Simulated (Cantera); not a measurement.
What does this Cantera script print?

```python
import numpy as np
import cantera as ct

gas = ct.Solution("gri30.yaml")
gas.TPX = 1250, 100000, {'CH2O': 0.018, 'O2': 0.01, 'N2': 1}
reactor = ct.IdealGasConstPressureReactor(gas, energy="off", clone=False)
net = ct.ReactorNet([reactor])
net.rtol, net.atol = 1e-08, 1e-18
show = ['CH2O', 'O2', 'H2O2', 'CO2', 'N2O', 'NO']
times = np.geomspace(4e-05, 7, 12)

steps = ct.SolutionArray(gas, extra=["t"])
rows = []
print(f"{'t/s':>10s}{'T/K':>9s}{'P/Pa':>11s}" + "".join(f"{s:>11s}" for s in show))
for t in times:
    while net.time < t:
        t_next = net.step()
        steps.append(gas.state, t=t_next)
    rows.append([np.interp(t, steps.t, y) for y in (steps.T, steps.P, *steps(*show).X.T)])
    print(f"{t:10.3e}{rows[-1][0]:9.1f}{rows[-1][1]:11.4g}" + "".join(f"{x:11.3e}" for x in rows[-1][2:]))
rate = np.gradient(steps.T, steps.t)
print("integrator steps:", len(steps.t))
if steps.T.max() > steps.T[0] + 200:
    print(f"time of steepest temperature rise: {steps.t[rate.argmax()]:.4e} s")
gas.TPX = 1250, 100000, {'CH2O': 0.018, 'O2': 0.01, 'N2': 1}
gas.equilibrate("TP")
print(f"equilibrium (TP): T = {gas.T:.1f} K  " + "  ".join(f"{s} {gas[s].X[0]:.3e}" for s in show))
```

Result:

```
       t/s      T/K       P/Pa       CH2O         O2       H2O2        CO2        N2O         NO
 4.000e-05   1250.0      1e+05  1.751e-02  9.726e-03  2.754e-07  4.469e-12  6.349e-13  1.343e-18
 1.199e-04   1250.0      1e+05  1.749e-02  9.718e-03  2.510e-06  3.151e-10  6.946e-12  1.344e-17
 3.592e-04   1250.0      1e+05  1.708e-02  9.557e-03  5.127e-05  1.786e-07  1.709e-10  1.582e-15
 1.076e-03   1250.0      1e+05  2.471e-03  6.136e-03  1.376e-04  2.211e-04  3.769e-09  7.868e-12
 3.226e-03   1250.0      1e+05  7.772e-10  4.763e-05  1.253e-08  7.185e-03  5.635e-09  1.479e-06
 9.666e-03   1250.0      1e+05  2.685e-10  6.498e-07  1.101e-09  8.300e-03  5.008e-10  1.531e-06
 2.897e-02   1250.0      1e+05  1.053e-10  4.451e-08  1.611e-10  8.534e-03  2.267e-10  1.511e-06
 8.680e-02   1250.0      1e+05  5.287e-11  4.103e-09  2.063e-11  8.620e-03  6.110e-10  1.451e-06
 2.601e-01   1250.0      1e+05  3.587e-11  3.989e-10  2.232e-12  8.657e-03  1.840e-09  1.304e-06
 7.795e-01   1250.0      1e+05  3.049e-11  3.858e-11  2.216e-13  8.675e-03  2.828e-09  1.008e-06
 2.336e+00   1250.0      1e+05  2.889e-11  4.201e-12  2.552e-14  8.684e-03  1.703e-09  6.278e-07
 7.000e+00   1250.0      1e+05  2.839e-11  5.896e-13  3.889e-15  8.690e-03  4.006e-10  3.120e-07
integrator steps: 2692
equilibrium (TP): T = 1250.0 K  CH2O 2.809e-11  O2 2.964e-15  H2O2 2.128e-17  CO2 8.696e-03  N2O 2.810e-15  NO 3.731e-11
```

Model: GRI-Mech 3.0 (53 species, 325 reactions), integrated in Cantera.
